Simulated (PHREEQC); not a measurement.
Synthetic water in mmol/kgw, 25 °C, pH 2.97, pe 9.3:

```
constituent  mmol/kgw
-----------  --------
Na               1.14
K               0.384
Ca               6.76
Mg               1.05
Cl               4.51
S(6)             7.17
Ba            0.00529
```

Cl is adjusted to close the charge balance.
Valence states are taken as typed.

All values are PHREEQC results (ion-association model, phreeqc.dat), not measurements.

Precipitation was switched off in this run.

Order these S species by the share of S that they hold, largest first: MgSO4, SO4-2, NaSO4-, HSO4-, CaSO4.

SO4-2 (71 %), CaSO4 (20 %), HSO4- (4.7 %), MgSO4 (3.9 %), NaSO4- (0.22 %)

The pH is 2.97 and the ionic strength 0.0260 mol/kgw. The solution is supersaturated, for example in Barite, so a real one may precipitate; this is no full list. Complexes and solids missing from the database can't appear.
